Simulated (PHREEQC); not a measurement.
0.024 g of hydrous ferric oxide (600 m²/g; 0.2 weak and 0.005 strong sites per Fe, Dzombak-Morel constants, diffuse double layer) in 1 kg of water with 0.1 mol/kgw of an inert sodium salt and 5.8e-05 mol ZnSO4, 5e-06 mol PbCl2 and 2.3e-06 mol NaH2PO4, at 25 °C; the pH is set by adding NaOH or the inert anion's acid. O2 is buffered at 0.21 atm. No CO2 enters from the air. Nothing may precipitate in this run.

Base run: PHREEQC, ion-association model, wateq4f.dat. Each further column changes one thing. The table gives Pb sorbed (%).

| pH | base | no electrostatic term (-no_edl) | background salt from 0.1 to 0.01 mol/kgw | oxide from 0.024 to 0.12 g/kgw |
|---|---|---|---|---|
| 4 | 7.4 | … | 10.5 | 29.6 |
| 4.5 | 20.3 | 20.9 | 22.7 | 70.1 |
| 5 | 26.7 | 27.5 | 27.6 | … |
| 5.5 | 33.6 | 38.6 | 36.6 | 98.2 |
| 6 | 57.7 | 73.5 | 64.8 | 99.2 |
| 6.5 | 86.6 | 95.1 | 89.6 | 99.5 |
| 7 | 96.4 | 98.9 | 96.8 | 99.8 |
| 7.5 | 98.4 | 99.6 | 98.3 | 99.9 |
| 8 | 98.6 | … | 98.3 | 100.0 |
| 8.5 | 98.4 | 99.6 | 98.1 | 100.0 |
| 9 | 98.7 | 99.6 | 98.7 | 100.0 |
| 9.5 | 99.2 | 99.5 | 99.2 | 100.0 |
| 10 | 99.4 | 98.6 | 99.4 | 100.0 |

Problem. Fill in the missing entries.

Solution. 
- 4, no electrostatic term (-no_edl): 7.6
- 5, oxide from 0.024 to 0.12 g/kgw: 92.4
- 8, no electrostatic term (-no_edl): 99.7

In at least one series the solution becomes supersaturated in solids that the run did not let form, among them Zn(OH)2-e, Clpyromorphite. H3PO4, which wateq4f.dat lacks, is added to it with the constant of phreeqc.dat. The database has no phosphate complexes of Pb, Zn.
